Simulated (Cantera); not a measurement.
Thermodynamics of silicon carbide growth, feed CH3SiH3 + C2H4 + H2

Input: 1 mol CH3SiH3, a varied amount of C2H4, 1500 mol H2, equilibrated at 10.0 mbar.

Method: chemical equilibrium by Gibbs-energy minimisation in Cantera with the NASA 1993 tables (ideal gas, pure condensed phases). Candidate condensed phases: C, C6H6, C7H8, C8H18, Si, SiC; 87 gas species. The feed counts by its element totals alone. Rates play no part.

Question: Map the stable condensed phases over T = 1125, 1225, 1325, 1425, 1525, 1625, 1725, 1825, 1925, 2025 °C and n(C2H4) in mol = 0.021, 0.061, 0.1, 0.14, 0.18, 0.22, 0.26, 0.3, 0.34, 0.38, 0.41, 0.45.

Answer: 
```
T in °C \ n(C2H4) in mol
         0.021 0.061   0.1  0.14  0.18  0.22  0.26   0.3  0.34  0.38  0.41  0.45
   2025      A     A     A     A     A     A     A     A     A     A     A     A
   1925      A     A     A     A     A     A     A     A     A     A     A     A
   1825      A     A     A     A     A     A     A     A     A     A     A     A
   1725      B     B     B     B     B     B     B     B     B     B     B     B
   1625      B     B     B     B     B     B     B     B     B     B     B     B
   1525      B     B     B     B     B     B     C     C     C     C     C     C
   1425      B     B     B     C     C     C     C     C     C     C     C     C
   1325      B     C     C     C     C     C     C     C     C     C     C     C
   1225      B     C     C     C     C     C     C     C     C     C     C     C
   1125      B     C     C     C     C     C     C     C     C     C     C     C
```
A: gas only; B: SiC; C: C + SiC.
